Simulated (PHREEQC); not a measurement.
PHREEQC input (ion-association model, phreeqc.dat):

```
SOLUTION 1
  temp 61
  units mol/kgw
  pH 7 charge
  K 0.23
  C(4) 9.6e-06
END
```

Output (species under 1e-08 mol/kgw left out):

```
Initial solution 1.

-----------------------------Solution composition------------------------------

	Elements           Molality       Moles

	C(4)              9.600e-06   9.600e-06
	K                 2.300e-01   2.300e-01

----------------------------Description of solution----------------------------

                                       pH  =  12.189      Charge balance
                                       pe  =   4.000
    Specific Conductance (µS/cm,  61°C)  = 92671
                        Density (g/cm³)  =   0.99377
                               Volume (L)  =   1.01925
                        Activity of water  =   0.992
                 Ionic strength (mol/kgw)  =   2.300e-01
                       Mass of water (kg)  =   1.000e+00
                 Total alkalinity (eq/kg)  =   2.300e-01
                       Total CO2 (mol/kg)  =   9.600e-06
                       Temperature (°C)  =  61.00
                  Electrical balance (eq)  =  -3.946e-10
 Percent error, 100*(Cat-|An|)/(Cat+|An|)  =  -0.00
                               Iterations  =  10
                                  Total H  = 1.112424e+02
                                  Total O  = 5.573623e+01

----------------------------Distribution of species----------------------------

                                               Log       Log       Log    mole V
   Species          Molality    Activity  Molality  Activity     Gamma  cm³/mol

   OH-             2.300e-01   1.562e-01    -0.638    -0.806    -0.168     -3.13
   H2O             5.551e+01   9.922e-01     1.744    -0.003     0.000     18.33
C(4)          9.600e-06
   CO3-2           9.568e-06   2.622e-06    -5.019    -5.581    -0.562     -4.19
   HCO3-           3.249e-08   2.350e-08    -7.488    -7.629    -0.141     26.76
K             2.300e-01
   K+              2.300e-01   1.575e-01    -0.638    -0.803    -0.165     10.17

------------------------------Saturation indices-------------------------------

  Phase               SI** log IAP   log K(334 K,   1 atm)

  CO2(g)          -11.73    -13.52   -1.79  CO2
  H2(g)           -32.53    -35.67   -3.14  H2
  H2O(g)           -0.69     -0.00    0.69  H2O
  O2(g)            -7.62    -10.69   -3.07  O2

**For a gas, SI = log10(fugacity). Fugacity = pressure * phi / 1 atm.
  For ideal gases, phi = 1.
```

This is a speciation only: nothing precipitates in the calculation. Species that the database lacks are ignored. Constants without temperature data keep their 25 °C values here. Rows of some solids may be left out of the saturation table. The pe isn't typed and stays at its default of 4, so the indices of metals, sulfur and redox gases mean little. Solids whose constants lack an enthalpy keep their 25 °C log K in the table.
